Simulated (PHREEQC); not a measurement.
A made-up water analysis in mg/kgw, 20 °C, pH 5.61, pe -0.3:

```json
[
 {"constituent": "Na", "mg/kgw": "0.274"},
 {"constituent": "K", "mg/kgw": "0.0489"},
 {"constituent": "Ca", "mg/kgw": "0.0696"},
 {"constituent": "Mg", "mg/kgw": "0.0244"},
 {"constituent": "Cl", "mg/kgw": "0.401"},
 {"constituent": "S(6) as SO4", "mg/kgw": "0.198"},
 {"constituent": "Alkalinity as HCO3", "mg/kgw": "0.198"},
 {"constituent": "Si as SiO2", "mg/kgw": "0.000135"}
]
```

Na is adjusted to close the charge balance.
Valence states are taken as typed.

Model: ion-association model, phreeqc.dat, run in PHREEQC.

**Question.** Give the saturation index SI = log(IAP/K) of SiO2(a) (SiO2), Chalcedony (SiO2), Quartz (SiO2), before anything precipitates. Which could form?

**Answer.** SiO2(a) -5.89; Chalcedony -5.04; Quartz -4.59. All of them are undersaturated. (pH 5.61.)
